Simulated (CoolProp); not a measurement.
A single-stage vapour-compression cycle with diethyl ether: evaporating at 327.15 K (dew point), condensing at 367.15 K (bubble point), superheat 0 K, subcooling 8 K, compressor efficiency 0.9, no pressure losses. Each further row changes one setting.

Values from CoolProp's reference Helmholtz-energy equation of state, Thol 2014.

```json
[
 {"case": "as stated", "cooling COP": "6.43", "pressure ratio": "2.94", "discharge temperature (K)": "367.1", "refrigerating effect (kJ/kg)": "260", "volumetric capacity (kJ/m³)": "1470"},
 {"case": "evaporating temperature 332.15 K", "cooling COP": "7.65", "pressure ratio": "2.53", "discharge temperature (K)": "367.1", "refrigerating effect (kJ/kg)": "267", "volumetric capacity (kJ/m³)": "1750"},
 {"case": "condensing temperature 362.15 K", "cooling COP": "7.57", "pressure ratio": "2.61", "discharge temperature (K)": "362.2", "refrigerating effect (kJ/kg)": "273", "volumetric capacity (kJ/m³)": "1550"},
 {"case": "subcooling 13 K", "cooling COP": "6.75", "pressure ratio": "2.94", "discharge temperature (K)": "367.1", "refrigerating effect (kJ/kg)": "273", "volumetric capacity (kJ/m³)": "1550"},
 {"case": "superheat 10 K", "cooling COP": "6.54", "pressure ratio": "2.94", "discharge temperature (K)": "368.1", "refrigerating effect (kJ/kg)": "278", "volumetric capacity (kJ/m³)": "1520"},
 {"case": "compressor efficiency 0.8", "cooling COP": "5.72", "pressure ratio": "2.94", "discharge temperature (K)": "367.1", "refrigerating effect (kJ/kg)": "260", "volumetric capacity (kJ/m³)": "1470"}
]
```

The compression ends wet for: as stated; evaporating temperature 332.15 K; condensing temperature 362.15 K; subcooling 13 K; compressor efficiency 0.8.
